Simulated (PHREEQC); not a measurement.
PHREEQC input (Pitzer model, pitzer.dat):

```
SOLUTION 1
  temp 20
  units mol/kgw
  pH 7 charge
  Cl 5.9
  Na 6.12
  B 0.44
  Si 0.00045
END
```

Output (species under 1e-12 mol/kgw left out):

```
Initial solution 1.

-----------------------------Solution composition------------------------------

	Elements           Molality       Moles

	B                 4.400e-01   4.400e-01
	Cl                5.900e+00   5.900e+00
	Na                6.120e+00   6.120e+00
	Si                4.500e-04   4.500e-04

----------------------------Description of solution----------------------------

                                       pH  =   8.381      Charge balance
                                       pe  =   4.000
    Specific Conductance (µS/cm,  20°C)  = 217471
                        Density (g/cm³)  =   1.21725
                               Volume (L)  =   1.12931
                        Activity of water  =   0.758
                 Ionic strength (mol/kgw)  =   6.172e+00
                       Mass of water (kg)  =   1.000e+00
                 Total alkalinity (eq/kg)  =   2.200e-01
                       Temperature (°C)  =  20.00
                  Electrical balance (eq)  =  -3.619e-11
 Percent error, 100*(Cat-|An|)/(Cat+|An|)  =  -0.00
                               Iterations  =  26
                         Gamma iterations  =   6
                      Osmotic coefficient  =   1.25675
                         Density of water  =   0.99820
                                  Total H  = 1.118649e+02
                                  Total O  = 5.670335e+01

----------------------------Distribution of species----------------------------

                                                    MacInnes  MacInnes
                                MacInnes       Log       Log       Log    mole V
   Species          Molality    Activity  Molality  Activity     Gamma  cm³/mol

   OH-             3.647e-06   1.248e-06    -5.438    -5.904    -0.466      4.61
   H+              5.634e-10   4.158e-09    -9.249    -8.381     0.868      0.00
   H2O             5.551e+01   7.578e-01     1.744    -0.120     0.000     18.05
B             4.400e-01
   B(OH)4-         8.772e-02   5.538e-03    -1.057    -2.257    -1.200     (0)
   B(OH)3          5.968e-02   5.268e-02    -1.224    -1.278    -0.054     38.83
   B4O5(OH)4-2     5.195e-02   7.519e-05    -1.284    -4.124    -2.839     (0)
   B3O3(OH)4-      2.827e-02   1.815e-03    -1.549    -2.741    -1.192     (0)
Cl            5.900e+00
   Cl-             5.900e+00   3.588e+00     0.771     0.555    -0.216     19.98
Na            6.120e+00
   Na+             6.120e+00   9.496e+00     0.787     0.978     0.191      1.19
Si            4.500e-04
   H4SiO4          3.355e-04   6.904e-04    -3.474    -3.161     0.313     52.53
   H3SiO4-         1.143e-04   2.046e-05    -3.942    -4.689    -0.747     30.04
   H2SiO4-2        1.801e-07   2.393e-10    -6.745    -9.621    -2.877     (0)

------------------------------Saturation indices-------------------------------

  Phase               SI** log IAP   log K(293 K,   1 atm)

  Borax             0.54     13.00   12.46  Na2(B4O5(OH)4):8H2O
  Boric_acid,s     -1.25     -1.28   -0.03  B(OH)3
  Chalcedony        0.69     -2.92   -3.61  SiO2
  H2O(g)           -1.75     -0.12    1.63  H2O
  Halite           -0.04      1.53    1.57  NaCl
  NaB5O8:5H2O      -2.69      3.21    5.89  NaB5O8:5H2O
  NaBO2:4H2O       -1.85      7.72    9.57  NaBO2:4H2O
  Quartz            1.13     -2.92   -4.05  SiO2
  SiO2(a)          -0.21     -2.92   -2.71  SiO2

**For a gas, SI = log10(fugacity). Fugacity = pressure * phi / 1 atm.
  For ideal gases, phi = 1.
```

Precipitation was switched off in this run. Saturation is exceeded, for instance for Borax; the values hold only as long as no solid forms. In brines, pH and single-ion activities rest on the MacInnes convention. Rows of some solids may be left out of the saturation table. The pe isn't typed and stays at its default of 4, so the indices of metals, sulfur and redox gases mean little.
